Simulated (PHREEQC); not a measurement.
PHREEQC input (ion-association model, phreeqc.dat):

```
SOLUTION 1
  temp 25
  units mol/kgw
  pH 7 charge
  Cl 0.22
  Ca 0.11
  S(6) 0.00011
  Na 0.00022
END
```

Output (species under 1e-12 mol/kgw left out):

```
Initial solution 1.

-----------------------------Solution composition------------------------------

	Elements           Molality       Moles

	Ca                1.100e-01   1.100e-01
	Cl                2.200e-01   2.200e-01
	Na                2.200e-04   2.200e-04
	S(6)              1.100e-04   1.100e-04

----------------------------Description of solution----------------------------

                                       pH  =   6.882      Charge balance
                                       pe  =   4.000
    Specific Conductance (µS/cm,  25°C)  = 19922
                        Density (g/cm³)  =   1.00701
                               Volume (L)  =   1.00518
                        Activity of water  =   0.994
                 Ionic strength (mol/kgw)  =   3.301e-01
                       Mass of water (kg)  =   1.000e+00
                 Total alkalinity (eq/kg)  =  -9.479e-18
                       Temperature (°C)  =  25.00
                  Electrical balance (eq)  =  -4.154e-14
 Percent error, 100*(Cat-|An|)/(Cat+|An|)  =  -0.00
                               Iterations  =   5
                                  Total H  = 1.110124e+02
                                  Total O  = 5.550666e+01

----------------------------Distribution of species----------------------------

                                               Log       Log       Log    mole V
   Species          Molality    Activity  Molality  Activity     Gamma  cm³/mol

   H+              1.684e-07   1.311e-07    -6.774    -6.882    -0.109      0.00
   OH-             1.152e-07   7.675e-08    -6.938    -7.115    -0.176     -3.24
   H2O             5.551e+01   9.944e-01     1.744    -0.002     0.000     18.07
Ca            1.100e-01
   Ca+2            1.099e-01   3.109e-02    -0.959    -1.507    -0.549    -17.02
   CaSO4           6.088e-05   6.569e-05    -4.216    -4.183     0.033      7.50
   CaOH+           5.346e-08   3.912e-08    -7.272    -7.408    -0.136     (0)
   CaHSO4+         7.737e-11   5.662e-11   -10.111   -10.247    -0.136     (0)
Cl            2.200e-01
   Cl-             2.200e-01   1.493e-01    -0.658    -0.826    -0.168     18.57
Na            2.200e-04
   Na+             2.200e-04   1.599e-04    -3.658    -3.796    -0.138     -0.78
   NaSO4-          1.330e-08   9.524e-09    -7.876    -8.021    -0.145     18.78
S(6)          1.100e-04
   CaSO4           6.088e-05   6.569e-05    -4.216    -4.183     0.033      7.50
   SO4-2           4.911e-05   1.188e-05    -4.309    -4.925    -0.616     16.56
   NaSO4-          1.330e-08   9.524e-09    -7.876    -8.021    -0.145     18.78
   HSO4-           2.070e-10   1.515e-10    -9.684    -9.820    -0.136     40.76
   CaHSO4+         7.737e-11   5.662e-11   -10.111   -10.247    -0.136     (0)

------------------------------Saturation indices-------------------------------

  Phase               SI** log IAP   log K(298 K,   1 atm)

  Gypsum           -1.86     -6.44   -4.58  CaSO4:2H2O
  H2(g)           -21.81    -24.91   -3.10  H2
  H2O(g)           -1.51     -0.00    1.50  H2O
  Halite           -6.19     -4.62    1.57  NaCl
  O2(g)           -39.66    -42.56   -2.89  O2

**For a gas, SI = log10(fugacity). Fugacity = pressure * phi / 1 atm.
  For ideal gases, phi = 1.
```

Precipitation was switched off in this run. Complexes and solids missing from the database can't appear. Rows of some solids may be left out of the saturation table. The pe isn't typed and stays at its default of 4, so the indices of metals, sulfur and redox gases mean little.
